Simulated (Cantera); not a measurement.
A Cantera script and what it prints.

```python
import numpy as np
import cantera as ct

gas_names = """
    F CL CL2
""".split()
cond_names = """
    SrCL2(a) SrCL2(b) SrCL2(L) SrF2(s) SrF2(L)
""".split()


def load(file, names, dense=False):
    # The tables refer to 1 bar. Condensed volumes are neglected.
    table = {s.name: s for s in ct.Species.list_from_file(file)}
    out = []
    for n in names:
        d = dict(table[n].input_data)
        d["thermo"] = dict(d["thermo"], **{"reference-pressure": 1e5})
        if dense:
            d["equation-of-state"] = {"model": "constant-volume", "density": "1e6 g/cm^3"}
        out.append(ct.Species.from_dict(d))
    return out


species = {s.name: s for s in load("nasa_gas.yaml", gas_names) + load("nasa_condensed.yaml", cond_names)}
# Each term lists the table entries of one substance; the one whose range holds T is used.
reactions = {
    'SrCl2 + 2 F(g) = 2 Cl(g) + SrF2':
        [(-1, ['SrCL2(a)', 'SrCL2(b)', 'SrCL2(L)']), (-2, ['F']), (2, ['CL']), (1, ['SrF2(s)', 'SrF2(L)'])],
    'SrF2 + Cl2(g) = SrCl2 + 2 F(g)':
        [(-1, ['SrF2(s)', 'SrF2(L)']), (-1, ['CL2']), (1, ['SrCL2(a)', 'SrCL2(b)', 'SrCL2(L)']), (2, ['F'])],
}


def pick(names, T):
    return next(species[n] for n in names if species[n].thermo.min_temp <= T <= species[n].thermo.max_temp)


results = []
for label, terms in reactions.items():
    print(label)
    print("     T/K   dH/kJ  dS/(J/K)   dG/kJ   log10 K")
    for T in [773, 848, 923, 998, 1073, 1148, 1223, 1298, 1373, 1448]:
        used = [(nu, pick(names, T)) for nu, names in terms]
        dH = sum(nu * s.thermo.h(T) for nu, s in used) / 1e6
        dS = sum(nu * s.thermo.s(T) for nu, s in used) / 1e3
        dG = dH - T * dS / 1e3
        logK = -dG * 1e6 / (ct.gas_constant * T * np.log(10))
        results.append((label, T, dH, dS, dG, logK, [s.name for _, s in used]))
        print(f"{T:8g} {dH:8.1f} {dS:8.1f} {dG:8.1f} {logK:8.2f}")
```

Output:

```
SrCl2 + 2 F(g) = 2 Cl(g) + SrF2
     T/K   dH/kJ  dS/(J/K)   dG/kJ   log10 K
     773   -306.8    -23.9   -288.3    19.48
     848   -307.5    -24.8   -286.5    17.65
     923   -308.4    -25.8   -284.6    16.10
     998   -309.7    -27.2   -282.6    14.79
    1073   -318.4    -35.8   -280.0    13.63
    1148   -336.9    -52.0   -277.2    12.61
    1223   -337.1    -52.1   -273.3    11.67
    1298   -336.5    -51.7   -269.4    10.84
    1373   -335.0    -50.6   -265.6    10.10
    1448   -332.8    -49.0   -261.9     9.45
SrF2 + Cl2(g) = SrCl2 + 2 F(g)
     T/K   dH/kJ  dS/(J/K)   dG/kJ   log10 K
     773    553.8    140.1    445.5   -30.10
     848    555.0    141.6    434.9   -26.79
     923    556.5    143.3    424.2   -24.01
     998    558.4    145.3    413.4   -21.64
    1073    567.6    154.3    402.0   -19.57
    1148    586.6    171.0    390.3   -17.76
    1223    587.3    171.6    377.4   -16.12
    1298    587.1    171.5    364.6   -14.67
    1373    586.1    170.7    351.7   -13.38
    1448    584.4    169.5    339.0   -12.23
```

Source: NASA polynomial tables (part measured, part estimated), evaluated in Cantera. Condensed species are held in their standard states even where they would react or evaporate.
